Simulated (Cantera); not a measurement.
Source: NASA polynomial tables (part measured, part estimated), evaluated in Cantera. Values are per mole of reaction as written; species without (g) are pure solids or liquids, kept so even where they would boil at 1 bar. VO: taken at fixed stoichiometry.

Problem. Between 1123 and 2923 K, where is each reaction favourable under standard conditions?
- V2O5 + 3 H2O(g) = 3 H2O2(g) + 2 VO

Solution. 
- V2O5 + 3 H2O(g) = 3 H2O2(g) + 2 VO: ΔG° is 929 kJ at 1123 K and 868 kJ at 2923 K; it stays positive (K < 1). ΔH° is 1056 kJ and ΔS° 64 J/K at 2923 K.
